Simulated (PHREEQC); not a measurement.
Dissolve 15 mmol/kgw HNO3, 0.065 mmol/kgw H4SiO4 and 16 mmol/kgw CuSO4 at 6.7 °C and 100 atm. Closed to the air; pH follows from the charge balance.

All values are PHREEQC results (ion-association model, phreeqc.dat), not measurements.

**Question.** Give the saturation index SI = log(IAP/K) of Chalcedony (SiO2), Quartz (SiO2), before anything precipitates. Which could form?

**Answer.** Chalcedony -0.41; Quartz +0.08. Supersaturated: Quartz. (pH 1.99.)

Under pressure, the constants of complexes without a molar volume in the database are unreliable. At this temperature some constants are extrapolated from 25 °C, and those without enthalpy data are left unchanged.
